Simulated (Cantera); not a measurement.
Charge: 1 mol PbO, 1 mol CO, 2.7 mol N2, 6.4 mol C, held at 950 K and 1 atm.

Method: chemical equilibrium by Gibbs-energy minimisation in Cantera with the NASA 1993 tables (ideal gas, pure condensed phases). Candidate condensed phases: C, Pb, PbO, PbO2, Pb3O4; 27 gas species. Rates play no part.

Base state: N2 0.637, CO 0.254, CO2 0.109 (mole fractions); condensed: C(graphite) + Pb(l).

Question: What changes in the equilibrium state with this change: temperature from 950 K to 1725 K?

Answer: 
| species | before | after |
|---|---|---|
| N2 | 0.637 | 0.483 |
| CO | 0.254 | 0.358 |
| Pb | 4.97e-6 | 0.159 |
| CO2 | 0.109 | 1.55e-5 |
| Pb2 | <1e-9 | 0.000229 |
| C(graphite), mol | 5.86 | 5.40 |
| Pb(l), mol | 1.000 | 0.109 |
